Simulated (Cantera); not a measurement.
Standard-state values (1 bar) from the NASA 1993 polynomials, evaluated with Cantera. Values are per mole of reaction as written; species without (g) are pure solids or liquids, kept so even where they would boil at 1 bar.

**Question.** Between 300 and 2598 K, where is each reaction favourable under standard conditions?
- 2 O3(g) + 3 BN → 3 B + 3 NO2(g)
- 9 OH(g) + 8 B + 3 NO(g) → 4 B2O3(g) + 3 NH3(g)

**Answer.** 
- 2 O3(g) + 3 BN → 3 B + 3 NO2(g): ΔG° is 507 kJ at 300 K and 12 kJ at 2598 K; it stays positive (K < 1). ΔH° is 688 kJ and ΔS° 260 J/K at 2598 K.
- 9 OH(g) + 8 B + 3 NO(g) → 4 B2O3(g) + 3 NH3(g): ΔG° is -3924 kJ at 300 K and -2305 kJ at 2598 K; it stays negative (K > 1). ΔH° is -4586 kJ and ΔS° -878 J/K at 2598 K.
